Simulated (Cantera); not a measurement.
Standard-state values (1 bar) from the NASA 1993 polynomials, evaluated with Cantera. Values are per mole of reaction as written; species without (g) are pure solids or liquids, kept so even where they would boil at 1 bar. NbO: taken at fixed stoichiometry.

3 H2O2(g) + 6 NbO + 2 N(g) = 6 NbO2 + 2 NH3(g)

```
T (K)  ΔH° (kJ)  ΔS° (J/K)  ΔG° (kJ)  log10 K
-----  --------  ---------  --------  -------
923           …          …         …        …
948     -2852.8     -534.1   -2346.4   129.28
973     -2850.4     -531.7   -2333.1   125.25
998     -2847.9     -529.2   -2319.8   121.42
1023          …          …         …        …
1048    -2842.8     -524.2   -2293.5   114.31
1073    -2840.1     -521.6   -2280.4   111.01
1098    -2816.6     -500.0   -2267.6   107.87
1123          …          …         …        …
1148          …          …         …        …
```

Fill in the missing entries.


- 923, ΔH° (kJ): -2855.1
- 923, ΔS° (J/K): -536.6
- 923, ΔG° (kJ): -2359.8
- 923, log10 K: 133.54
- 1023, ΔH° (kJ): -2845.4
- 1023, ΔS° (J/K): -526.7
- 1023, ΔG° (kJ): -2306.6
- 1023, log10 K: 117.77
- 1123, ΔH° (kJ): -2813.4
- 1123, ΔS° (J/K): -497.2
- 1123, ΔG° (kJ): -2255.1
- 1123, log10 K: 104.89
- 1148, ΔH° (kJ): -2810.3
- 1148, ΔS° (J/K): -494.5
- 1148, ΔG° (kJ): -2242.7
- 1148, log10 K: 102.04
